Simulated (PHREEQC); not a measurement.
PHREEQC input (ion-association model, wateq4f.dat):

```
SOLUTION 1
  temp 25
  units mol/kgw
  pH 7 charge
  F 0.0125
  K 0.0046
  Cl 0.00013
END
```

Output:

```
Initial solution 1.

-----------------------------Solution composition------------------------------

	Elements           Molality       Moles

	Cl                1.300e-04   1.300e-04
	F                 1.250e-02   1.250e-02
	K                 4.600e-03   4.600e-03

----------------------------Description of solution----------------------------

                                       pH  =   3.041      Charge balance
                                       pe  =   4.000
                        Activity of water  =   1.000
                 Ionic strength (mol/kgw)  =   5.578e-03
                       Mass of water (kg)  =   1.000e+00
                 Total alkalinity (eq/kg)  =  -8.030e-03
                       Temperature (°C)  =  25.00
                  Electrical balance (eq)  =  -4.842e-14
 Percent error, 100*(Cat-|An|)/(Cat+|An|)  =  -0.00
                               Iterations  =   7
                                  Total H  = 1.110205e+02
                                  Total O  = 5.550622e+01

----------------------------Distribution of species----------------------------

                                               Log       Log       Log    mole V
   Species          Molality    Activity  Molality  Activity     Gamma  cm³/mol

   H+              9.784e-04   9.105e-04    -3.010    -3.041    -0.031      0.00
   OH-             1.192e-11   1.099e-11   -10.924   -10.959    -0.035     (0)
   H2O             5.551e+01   9.997e-01     1.744    -0.000     0.000     18.07
Cl            1.300e-04
   Cl-             1.300e-04   1.199e-04    -3.886    -3.921    -0.035     (0)
F             1.250e-02
   HF              6.682e-03   6.691e-03    -2.175    -2.175     0.001     (0)
   F-              5.312e-03   4.900e-03    -2.275    -2.310    -0.035     (0)
   HF2-            1.364e-04   1.258e-04    -3.865    -3.900    -0.035     (0)
   H2F2            1.165e-04   1.167e-04    -3.934    -3.933     0.001     (0)
H(0)          1.172e-17
   H2              5.862e-18   5.869e-18   -17.232   -17.231     0.001     (0)
K             4.600e-03
   K+              4.600e-03   4.244e-03    -2.337    -2.372    -0.035     (0)
O(0)          0.000e+00
   O2              0.000e+00   0.000e+00   -57.918   -57.917     0.001     (0)

------------------------------Saturation indices-------------------------------

  Phase               SI** log IAP   log K(298 K,   1 atm)

  H2(g)           -14.08    -17.23   -3.15  H2
  H2O(g)           -1.51     -0.00    1.51  H2O
  O2(g)           -55.03    -57.92   -2.89  O2

**For a gas, SI = log10(fugacity). Fugacity = pressure * phi / 1 atm.
  For ideal gases, phi = 1.
```

No solid was allowed to form. Rows of some solids may be left out of the saturation table. The pe isn't typed and stays at its default of 4, so the indices of metals, sulfur and redox gases mean little.
